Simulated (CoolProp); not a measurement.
The fluid at 346.04 K and 3.39 MPa flows at 0.17 m/s in a round tube of 12.7 mm bore and 15 µm roughness, fully developed (64/Re and Nu = 3.66 if laminar; Colebrook and Gnielinski if turbulent). The same conditions are run with several fluids, on thermodynamics alone (safety and materials aside).

The numbers come from the reference Helmholtz-energy equation of state of each fluid (toluene: Lemmon 2006; R1234ze(E): Thol 2016; m-xylene: Zhou 2012; R124: de Vries 1995) in CoolProp.

Rank toluene, R1234ze(E), m-xylene, R124 by Reynolds number, highest first.

R1234ze(E) (19500), R124 (17200), toluene (5100), m-xylene (4760)

```tsv
fluid	Darcy friction factor	pressure drop (Pa/m)	heat-transfer coefficient (W/(m² K))	mass flow (kg/h)
toluene	0.0385	35.9	352	63.6
R1234ze(E)	0.0284	32.3	511	77.3
m-xylene	0.0392	36.6	336	63.7
R124	0.0291	39.4	454	92.2
```

Transport values come from each fluid's own correlations; those of R1234ze(E), R124 are estimates that may be off by 10 % or more.
